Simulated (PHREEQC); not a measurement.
Predominance of As at 10 °C: total As 2e-05 mol/kgw, Cl 0.00064, in an inert sodium salt; pH is set by adding NaOH or an inert acid, and the ionic strength runs from 0.012 to 0.13 mol/kgw over the map. No CO2 enters from the air. The second axis is pe, inside the stability field of water, with full redox equilibrium. Solids allowed: Arsenolite, As_native. Others were left out.  Each point names the form that holds most of the As.

The numbers come from PHREEQC with the ion-association model, wateq4f.dat.

### Question
At pe = 8, how does the predominant form change with pH (grid from 1 to 13, step 1)?

### Answer
H3AsO3 (aq) at pH 1 to 2; H2AsO4- at pH 3 to 7; HAsO4-2 at pH 8 to 11; AsO4-3 at pH 12 to 13.

### Question
At pe = 9, how does the predominant form change with pH (grid from 1 to 12, step 1)?

### Answer
H3AsO3 (aq) at pH 1; H3AsO4 (aq) at pH 2; H2AsO4- at pH 3 to 7; HAsO4-2 at pH 8 to 11; AsO4-3 at pH 12.

Phases and species missing from the database can't appear, and slow reactions may keep a real system off this map. At this temperature some constants are extrapolated from 25 °C, and those without enthalpy data are left unchanged. Bromine and chlorine redox is not in the database.
